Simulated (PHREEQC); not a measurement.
PHREEQC input (ion-association model, wateq4f.dat):

```
SOLUTION 1
  temp 44
  units mmol/kgw
  pH 7 charge
  S(6) 11
  N(-3) 22
END
```

Output:

```
Initial solution 1.

-----------------------------Solution composition------------------------------

	Elements           Molality       Moles

	N(-3)             2.200e-02   2.200e-02
	S(6)              1.100e-02   1.100e-02

----------------------------Description of solution----------------------------

                                       pH  =   5.383      Charge balance
                                       pe  =   4.000
                        Activity of water  =   0.999
                 Ionic strength (mol/kgw)  =   3.034e-02
                       Mass of water (kg)  =   1.000e+00
                 Total alkalinity (eq/kg)  =   1.494e-12
                       Temperature (°C)  =  44.00
                  Electrical balance (eq)  =   8.760e-12
 Percent error, 100*(Cat-|An|)/(Cat+|An|)  =   0.00
                               Iterations  =   6
                                  Total H  = 1.111004e+02
                                  Total O  = 5.555022e+01

----------------------------Distribution of species----------------------------

                                               Log       Log       Log    mole V
   Species          Molality    Activity  Molality  Activity     Gamma  cm³/mol

   H+              4.758e-06   4.139e-06    -5.323    -5.383    -0.061      0.00
   OH-             1.064e-08   8.917e-09    -7.973    -8.050    -0.077     (0)
   H2O             5.551e+01   9.995e-01     1.744    -0.000     0.000     18.19
H(0)          2.016e-22
   H2              1.008e-22   1.015e-22   -21.997   -21.993     0.003     (0)
N(-3)         2.200e-02
   NH4+            2.067e-02   1.745e-02    -1.685    -1.758    -0.074     (0)
   NH4SO4-         1.324e-03   1.123e-03    -2.878    -2.950    -0.071     (0)
   NH3             8.456e-06   8.456e-06    -5.073    -5.073     0.000     (0)
O(0)          0.000e+00
   O2              0.000e+00   0.000e+00   -42.632   -42.629     0.003     (0)
S(6)          1.100e-02
   SO4-2           9.672e-03   4.998e-03    -2.014    -2.301    -0.287     (0)
   NH4SO4-         1.324e-03   1.123e-03    -2.878    -2.950    -0.071     (0)
   HSO4-           3.709e-06   3.135e-06    -5.431    -5.504    -0.073     (0)

------------------------------Saturation indices-------------------------------

  Phase               SI** log IAP   log K(317 K,   1 atm)

  H2(g)           -18.77    -21.99   -3.23  H2
  H2O(g)           -1.05     -0.00    1.05  H2O
  NH3(g)           -6.48     -5.07    1.41  NH3
  O2(g)           -39.62    -42.63   -3.00  O2

**For a gas, SI = log10(fugacity). Fugacity = pressure * phi / 1 atm.
  For ideal gases, phi = 1.
```

Precipitation was switched off in this run. Away from 25 °C the constants follow the database's enthalpies or fits; those with neither stay at their 25 °C values. Rows of some solids may be left out of the saturation table. The pe isn't typed and stays at its default of 4, so the indices of metals, sulfur and redox gases mean little. Solids whose constants lack an enthalpy keep their 25 °C log K in the table.
